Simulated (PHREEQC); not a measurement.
PHREEQC input (ion-association model, phreeqc.dat):

```
SOLUTION 1
  temp 25
  units mol/kgw
  pH 7 charge
  Cl 0.29
  Na 0.354
  C(4) 0.032
  S(6) 5e-05
  Mg 5e-05
END
```

Output (species under 1e-10 mol/kgw left out):

```
Initial solution 1.

-----------------------------Solution composition------------------------------

	Elements           Molality       Moles

	C(4)              3.200e-02   3.200e-02
	Cl                2.900e-01   2.900e-01
	Mg                5.000e-05   5.000e-05
	Na                3.540e-01   3.540e-01
	S(6)              5.000e-05   5.000e-05

----------------------------Description of solution----------------------------

                                       pH  =  10.909      Charge balance
                                       pe  =   4.000
    Specific Conductance (µS/cm,  25°C)  = 30399
                        Density (g/cm³)  =   1.01216
                               Volume (L)  =   1.00811
                        Activity of water  =   0.989
                 Ionic strength (mol/kgw)  =   3.469e-01
                       Mass of water (kg)  =   1.000e+00
                 Total alkalinity (eq/kg)  =   6.400e-02
                       Total CO2 (mol/kg)  =   3.200e-02
                       Temperature (°C)  =  25.00
                  Electrical balance (eq)  =   2.545e-13
 Percent error, 100*(Cat-|An|)/(Cat+|An|)  =   0.00
                               Iterations  =   9
                                  Total H  = 1.110149e+02
                                  Total O  = 5.560365e+01

----------------------------Distribution of species----------------------------

                                               Log       Log       Log    mole V
   Species          Molality    Activity  Molality  Activity     Gamma  cm³/mol

   OH-             1.226e-03   8.116e-04    -2.912    -3.091    -0.179     -3.20
   H2O             5.551e+01   9.888e-01     1.744    -0.005     0.000     18.07
C(4)          3.200e-02
   NaCO3-          1.892e-02   1.383e-02    -1.723    -1.859    -0.136      1.12
   CO3-2           1.183e-02   3.057e-03    -1.927    -2.515    -0.588     -3.00
   HCO3-           1.128e-03   8.039e-04    -2.948    -3.095    -0.147     26.01
   NaHCO3          1.014e-04   1.098e-04    -3.994    -3.959     0.035      1.80
   MgCO3           2.117e-05   2.293e-05    -4.674    -4.640     0.035    -17.09
   MgHCO3+         1.092e-07   7.393e-08    -6.962    -7.131    -0.169      5.76
   CO2             2.081e-08   2.254e-08    -7.682    -7.647     0.035     34.43
Cl            2.900e-01
   Cl-             2.900e-01   1.958e-01    -0.538    -0.708    -0.171     18.59
Mg            5.000e-05
   Mg+2            2.560e-05   7.860e-06    -4.592    -5.105    -0.513    -20.72
   MgCO3           2.117e-05   2.293e-05    -4.674    -4.640     0.035    -17.09
   MgOH+           3.109e-06   2.288e-06    -5.507    -5.640    -0.133     (0)
   MgHCO3+         1.092e-07   7.393e-08    -6.962    -7.131    -0.169      5.76
   MgSO4           1.436e-08   1.555e-08    -7.843    -7.808     0.035      5.84
Na            3.540e-01
   Na+             3.350e-01   2.430e-01    -0.475    -0.614    -0.139     -0.77
   NaCO3-          1.892e-02   1.383e-02    -1.723    -1.859    -0.136      1.12
   NaHCO3          1.014e-04   1.098e-04    -3.994    -3.959     0.035      1.80
   NaSO4-          1.442e-05   1.028e-05    -4.841    -4.988    -0.147     18.92
S(6)          5.000e-05
   SO4-2           3.557e-05   8.442e-06    -4.449    -5.074    -0.625     16.62
   NaSO4-          1.442e-05   1.028e-05    -4.841    -4.988    -0.147     18.92
   MgSO4           1.436e-08   1.555e-08    -7.843    -7.808     0.035      5.84

------------------------------Saturation indices-------------------------------

  Phase               SI** log IAP   log K(298 K,   1 atm)

  CO2(g)           -6.18     -7.65   -1.47  CO2
  H2(g)           -29.87    -32.97   -3.10  H2
  H2O(g)           -1.51     -0.00    1.50  H2O
  Halite           -2.89     -1.32    1.57  NaCl
  O2(g)           -23.56    -26.45   -2.89  O2

**For a gas, SI = log10(fugacity). Fugacity = pressure * phi / 1 atm.
  For ideal gases, phi = 1.
```

This is a speciation only: nothing precipitates in the calculation. Complexes and solids missing from the database can't appear. Rows of some solids may be left out of the saturation table. The pe isn't typed and stays at its default of 4, so the indices of metals, sulfur and redox gases mean little.
